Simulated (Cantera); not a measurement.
A Cantera script and its output.

```python
import numpy as np
import cantera as ct

gas = ct.Solution("gri30.yaml")


def delay(T, t_max=10):
    gas.TPX = T, 100000, {'C2H4': 1, 'O2': 6.98, 'N2': 28.6}
    reactor = ct.IdealGasReactor(gas, clone=False)
    net = ct.ReactorNet([reactor])
    net.rtol, net.atol = 1e-8, 1e-16
    while net.time < t_max:
        t_old, T_old = net.time, reactor.T
        net.step()
        if reactor.T > T + 400:  # ignition: a rise of 400 K
            return t_old + (T + 400 - T_old) / (reactor.T - T_old) * (net.time - t_old)
    return np.nan


taus = []
for T in [1300, 1350, 1400, 1450, 1500, 1550, 1600]:
    taus.append(delay(T))
    print(f"T0 = {T:6g} K   tau = {taus[-1]:.4e} s")
```

Output:

```
T0 =   1300 K   tau = 1.2857e-04 s
T0 =   1350 K   tau = 9.2686e-05 s
T0 =   1400 K   tau = 7.0447e-05 s
T0 =   1450 K   tau = 5.5498e-05 s
T0 =   1500 K   tau = 4.4875e-05 s
T0 =   1550 K   tau = 3.7015e-05 s
T0 =   1600 K   tau = 3.1018e-05 s
```

Model: GRI-Mech 3.0 (53 species, 325 reactions), integrated in Cantera. GRI-Mech 3.0 was tuned for natural gas; its chemistry of ethylene as a main component is partial and can be far from experiment. Where the delays flatten at high temperature, the 400 K rule measures the pace of heat release, not the induction time.
